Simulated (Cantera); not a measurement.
An isothermal, constant-pressure homogeneous reactor starts with CH2O : O2 : N2 = 0.0035 : 0.043 : 1 (molar parts), equivalence ratio 0.081, at 1375 K and 500000 Pa.

Model: GRI-Mech 3.0 (53 species, 325 reactions), integrated in Cantera.

One state of this run: x CH2O = <1e-12; x O2 = 0.0377; x H = 6.10e-10; x H2O2 = 5.08e-10; x HCN = <1e-12. x: mole fraction; the columns are a selection and need not sum to one.

Q: Which value of t (s) does it belong to?
A. 3.76e-5
B. 0.00141
C. 0.0532
D. 6.13e-6

A: C, 0.0532
